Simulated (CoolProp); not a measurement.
A single-stage vapour-compression cycle with the fluid: evaporating at 240.15 K (dew point), condensing at 276.15 K (bubble point), superheat 8 K, subcooling 5 K, compressor efficiency 0.85, no pressure losses. The same conditions are run with several fluids, on thermodynamics alone (safety and materials aside).

Values from CoolProp's reference Helmholtz-energy equation of state of each fluid (C2F6 (R116): Lemmon 2006; n-butane: Bücker 2006; R13: Platzer 1990; sulfur hexafluoride: Guder 2009; R1123: Akasaka 2020; R21: Platzer 1990). The equations of Platzer and Polt are older, rougher fits.

Question: Rank C2F6 (R116), n-butane, R13, sulfur hexafluoride, R1123, R21 by cooling COP, highest first.

Answer: n-butane (5.18), R21 (5.13), R1123 (4.85), sulfur hexafluoride (4.65), R13 (4.41), C2F6 (R116) (4.09)

| fluid | pressure ratio | discharge temperature (K) | refrigerating effect (kJ/kg) | volumetric capacity (kJ/m³) |
|---|---|---|---|---|
| C2F6 (R116) | 2.89 | 285.7 | 62.6 | 3410 |
| n-butane | 4.76 | 293.8 | 355 | 246 |
| R13 | 2.78 | 298.0 | 92.3 | 4170 |
| sulfur hexafluoride | 3.07 | 286.9 | 78.7 | 2730 |
| R1123 | 3.31 | 301.1 | 167 | 2570 |
| R21 | 5.61 | 328.1 | 234 | 168 |
